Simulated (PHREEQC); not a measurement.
Consider water at 20 °C with 0.56 mol/kgw MgSO4, 0.047 mol/kgw SrCl2 and 0.00014 mol/kgw H4SiO4. Closed to the air; pH follows from the charge balance.

Equilibrium calculation in PHREEQC: Pitzer model, pitzer.dat.

Each row changes one thing in this solution. No solid was allowed to form.

```tsv
case	pH	HSO4- (mol/kgw)	MgOH+ (mol/kgw)	H3SiO4- (mol/kgw)	SI of Epsomite (MgSO4:7H2O)	SI of SiO2(a) (SiO2)
as made	6.62	7.01e-7	6.61e-7	3.31e-7	-0.92	-1.06
diluted 5-fold with water	6.88	2.29e-7	2.69e-7	5.41e-8	-1.62	-1.83
MgSO4 from 0.56 to 0.056 mol/kgw	6.78	1.56e-7	1.14e-7	1.97e-7	[?]	-1.14
SrCl2 from 0.047 to 0.235 mol/kgw	6.55	7.23e-7	6.66e-7	3.33e-7	-0.98	-1.06
0.088 mol/kgw KCl added	[?]	6.94e-7	6.52e-7	3.29e-7	-0.94	-1.06
diluted 2-fold with water	6.77	4.36e-7	4.59e-7	1.51e-7	-1.22	-1.41
SrCl2 left out	6.63	6.98e-7	6.64e-7	3.30e-7	-0.91	[?]
```

### Question
Complete the blanks.

### Answer

- MgSO4 from 0.56 to 0.056 mol/kgw, SI of Epsomite (MgSO4:7H2O): -2.12
- 0.088 mol/kgw KCl added, pH: 6.61
- SrCl2 left out, SI of SiO2(a) (SiO2): -1.07

Species that the database lacks are ignored. Some of these states are supersaturated (in Celestite, for instance). In brines, pH and single-ion activities rest on the MacInnes convention.
